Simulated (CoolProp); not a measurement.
The fluid at 298.15 K and 0.354 MPa is throttled through a valve to 0.222 MPa with no heat exchange. The same conditions are run with several fluids, on thermodynamics alone (safety and materials aside).

Model: reference Helmholtz-energy equation of state of each fluid (R1234yf: Lemmon 2022; CF4 (R14): Platzer 1990; R125: Lemmon 2005; fluorine: de Reuck 1990; ethane: Bücker 2006), in CoolProp. The equations of Platzer and Polt are older, rougher fits.

Task: Rank R1234yf, CF4 (R14), R125, fluorine, ethane by temperature change (K), highest first.

Result: fluorine (-0.3), CF4 (R14) (-0.7), ethane (-1.5), R125 (-1.9), R1234yf (-2.6)

| fluid | final density (kg/m³) |
|---|---|
| R1234yf | 10.9 |
| CF4 (R14) | 7.97 |
| R125 | 11.2 |
| fluorine | 3.41 |
| ethane | 2.75 |
